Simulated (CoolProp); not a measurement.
A single-stage vapour-compression cycle with the fluid: evaporating at 327.15 K (dew point), condensing at 377.15 K (bubble point), superheat 8 K, subcooling 8 K, compressor efficiency 0.65, no pressure losses. The same conditions are run with several fluids, on thermodynamics alone (safety and materials aside).

Model: reference Helmholtz-energy equation of state of each fluid (isohexane: Lemmon 2006; water: Wagner 2002; 1,2-dichloroethane: Thol 2015; neopentane: Lemmon 2006; acetone: Lemmon 2006), in CoolProp.

```csv
fluid,cooling COP,pressure ratio,discharge temperature (K),refrigerating effect (kJ/kg),volumetric capacity (kJ/m³)
isohexane,3.54,4.11,377.1,238,632
water,3.52,7.77,656.1,2210,216
"1,2-dichloroethane",3.89,5.09,420.5,290,380
neopentane,3.21,3.06,377.2,182,2080
acetone,3.82,4.37,413.6,420,863
```

The compression ends wet for: isohexane; neopentane.
